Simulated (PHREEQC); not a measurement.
A made-up water analysis in mmol/kgw, 60 °C, pH 2.58, pe 9.7: Na 1.28; K 0.00777; Ca 2.01; Mg 0.962; Cl 1.3; S(6) 5.58; Sr 0.216; Pb 0.157.

Na is adjusted to close the charge balance.
Valence states are taken as typed.

Model: ion-association model, phreeqc.dat, run in PHREEQC.

Each row changes one thing in this solution. Precipitation was switched off in this run.

```tsv
case	ionic strength (mol/kgw)	SO4-2 (mol/kgw)	Ca+2 (mol/kgw)	HSO4- (mol/kgw)	Mg+2 (mol/kgw)	CaSO4 (mol/kgw)	SI of Celestite (SrSO4)	SI of Anglesite (PbSO4)
as made	0.0149	0.00329	0.00158	0.00135	0.000591	0.000420	+0.15	+0.65
S(6) from 5.58 to 11.2 mmol/kgw	0.0274	[?]	0.00139	0.00262	0.000475	[?]	+0.30	+0.76
Sr from 0.216 to 0.432 mmol/kgw	0.0150	0.00326	0.00158	0.00134	0.000593	0.000416	[?]	+0.65
temperature from 60 to 90 °C at the same typed pH	0.0132	[?]	0.00162	0.00227	0.000536	[?]	+0.22	+0.42
```

### Question
What belongs in the gaps?

### Answer

- S(6) from 5.58 to 11.2 mmol/kgw, SO4-2 (mol/kgw): 0.00707
- S(6) from 5.58 to 11.2 mmol/kgw, CaSO4 (mol/kgw): 0.000599
- Sr from 0.216 to 0.432 mmol/kgw, SI of Celestite (SrSO4): +0.45
- temperature from 60 to 90 °C at the same typed pH, SO4-2 (mol/kgw): 0.00239
- temperature from 60 to 90 °C at the same typed pH, CaSO4 (mol/kgw): 0.000365

Complexes and solids missing from the database can't appear. Some of these states are supersaturated (in Anglesite, Celestite, for instance). At this temperature some constants are extrapolated from 25 °C, and those without enthalpy data are left unchanged.
